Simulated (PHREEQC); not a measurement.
Part of a PHREEQC output (Pitzer model, pitzer.dat) (species under 1e-09 mol/kgw left out):

```
Initial solution 1.

-----------------------------Solution composition------------------------------

	Elements           Molality       Moles

	Cl                9.800e-01   9.800e-01
	K                 2.200e-02   2.200e-02
	S(6)              1.100e-02   1.100e-02

----------------------------Description of solution----------------------------

                                       pH  =  -0.012      Charge balance
                                       pe  =   4.000
    Specific Conductance (µS/cm,  30°C)  = 293075
                        Density (g/cm³)  =   1.01362
                               Volume (L)  =   1.02370
                        Activity of water  =   0.964
                 Ionic strength (mol/kgw)  =   9.955e-01
                       Mass of water (kg)  =   1.000e+00
                 Total alkalinity (eq/kg)  =  -9.800e-01
                       Temperature (°C)  =  30.00
                  Electrical balance (eq)  =   1.457e-11
 Percent error, 100*(Cat-|An|)/(Cat+|An|)  =   0.00
                               Iterations  =  21
                         Gamma iterations  =   4
                      Osmotic coefficient  =   1.03259
                         Density of water  =   0.99564
                                  Total H  = 1.119924e+02
                                  Total O  = 5.555022e+01

----------------------------Distribution of species----------------------------

                                                    MacInnes  MacInnes
                                MacInnes       Log       Log       Log    mole V
   Species          Molality    Activity  Molality  Activity     Gamma  cm³/mol

   H+              9.712e-01   1.027e+00    -0.013     0.012     0.024      0.00
   H2O             5.551e+01   9.638e-01     1.744    -0.016     0.000     18.09
Cl            9.800e-01
   Cl-             9.800e-01   5.937e-01    -0.009    -0.226    -0.218     19.08
K             2.200e-02
   K+              2.200e-02   1.734e-02    -1.658    -1.761    -0.103      9.98
S(6)          1.100e-02
   HSO4-           8.766e-03   6.526e-03    -2.057    -2.185    -0.128     41.43
   SO4-2           2.234e-03   5.795e-05    -2.651    -4.237    -1.586     19.66

------------------------------Saturation indices-------------------------------

  Phase               SI** log IAP   log K(303 K,   1 atm)

  Arcanite         -5.94     -7.76   -1.82  K2SO4
  H2O(g)           -1.39     -0.02    1.38  H2O
  Misenite        -32.87    -43.68  -10.81  K8H6(SO4)7
  Sylvite          -2.94     -1.99    0.95  KCl

**For a gas, SI = log10(fugacity). Fugacity = pressure * phi / 1 atm.
  For ideal gases, phi = 1.
```

Question: What share of the S does its main species hold, and what mean charge does dissolved S carry?

Answer: HSO4- holds 80 % of the S; over all its species the charge per S is -1.20.

Precipitation was switched off in this run. Rows of some solids may be left out of the saturation table. The pe isn't typed and stays at its default of 4, so the indices of metals, sulfur and redox gases mean little.
